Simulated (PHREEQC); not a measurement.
Geothermal or formation water: an equilibrium model

Model water analysis in mg/kgw, 85 °C, pH 6.94: Na 1390; K 680; Ca 81; Mg 178; Cl 2660; S(6) as SO4 907; Alkalinity as HCO3 5.76; B 9.8; Sr 236; Li 7.35.

Valence states are taken as typed.

The numbers come from PHREEQC with the Pitzer model, pitzer.dat.

Precipitation was switched off in this run.

Q: Predict the specific conductance, charge-balance error, density.

A: specific conductance 26500 µS/cm; charge-balance error 4.6 %; density 0.973 g/cm³.

Q: In which forms is C present?

A: HCO3- 84 %, CO2 16 % of the C.

The solution is supersaturated, for example in Celestite, so a real one may precipitate; this is no full list. Complexes and solids missing from the database can't appear. Constants without temperature data keep their 25 °C values here.
